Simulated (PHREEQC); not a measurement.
Part of a PHREEQC output (ion-association model, wateq4f.dat) (species under 1e-09 mol/kgw left out):

```
Initial solution 1.

-----------------------------Solution composition------------------------------

	Elements           Molality       Moles

	Al                4.600e-03   4.600e-03
	B                 5.400e-04   5.400e-04
	C(4)              2.000e-01   2.000e-01
	K                 4.000e-01   4.000e-01
	N(5)              1.380e-02   1.380e-02

----------------------------Description of solution----------------------------

                                       pH  =  10.789      Charge balance
                                       pe  =   4.000
                        Activity of water  =   0.989
                 Ionic strength (mol/kgw)  =   5.801e-01
                       Mass of water (kg)  =   1.000e+00
                 Total alkalinity (eq/kg)  =   4.000e-01
                       Total CO2 (mol/kg)  =   2.000e-01
                       Temperature (°C)  =  25.00
                  Electrical balance (eq)  =   1.655e-15
 Percent error, 100*(Cat-|An|)/(Cat+|An|)  =   0.00
                               Iterations  =  11
                                  Total H  = 1.110528e+02
                                  Total O  = 5.616862e+01

----------------------------Distribution of species----------------------------

                                               Log       Log       Log    mole V
   Species          Molality    Activity  Molality  Activity     Gamma  cm³/mol

   OH-             9.828e-04   6.100e-04    -3.008    -3.215    -0.207     (0)
   H2O             5.551e+01   9.895e-01     1.744    -0.005     0.000     18.07
Al            4.600e-03
   Al(OH)4-        4.600e-03   3.020e-03    -2.337    -2.520    -0.183     (0)
   Al(OH)3         2.301e-08   2.630e-08    -7.638    -7.580     0.058     (0)
B             5.400e-04
   H2BO3-          5.324e-04   3.071e-04    -3.274    -3.513    -0.239     (0)
   H3BO3           7.582e-06   8.665e-06    -5.120    -5.062     0.058     (0)
C(4)          2.000e-01
   CO3-2           1.801e-01   3.932e-02    -0.745    -1.405    -0.661     (0)
   HCO3-           1.991e-02   1.361e-02    -1.701    -1.866    -0.165     (0)
   CO2             4.394e-07   5.022e-07    -6.357    -6.299     0.058     (0)
K             4.000e-01
   K+              4.000e-01   2.533e-01    -0.398    -0.596    -0.198     (0)
N(5)          1.380e-02
   NO3-            1.380e-02   8.279e-03    -1.860    -2.082    -0.222     (0)

------------------------------Saturation indices-------------------------------

  Phase               SI** log IAP   log K(298 K,   1 atm)

  Al(OH)3(a)       -1.44      9.36   10.80  Al(OH)3
  Boehmite          0.78      9.36    8.58  AlOOH
  CO2(g)           -4.83     -6.30   -1.47  CO2
  Diaspore          2.49      9.36    6.88  AlOOH
  Gibbsite          1.25      9.36    8.11  Al(OH)3
  H2(g)           -29.58    -32.73   -3.15  H2
  H2O(g)           -1.51     -0.00    1.51  H2O
  O2(g)           -24.04    -26.93   -2.89  O2

**For a gas, SI = log10(fugacity). Fugacity = pressure * phi / 1 atm.
  For ideal gases, phi = 1.
```

### Question
What share of the B does its main species hold, and what mean charge does dissolved B carry?

### Answer
H2BO3- holds 99 % of the B; over all its species the charge per B is -0.99.

No solid was allowed to form. The solution is supersaturated, for example in Boehmite (slow to form), Gibbsite (slow to form), so a real one may precipitate; this is no full list. Complexes and solids missing from the database can't appear. Rows of some solids may be left out of the saturation table. The pe isn't typed and stays at its default of 4, so the indices of metals, sulfur and redox gases mean little.
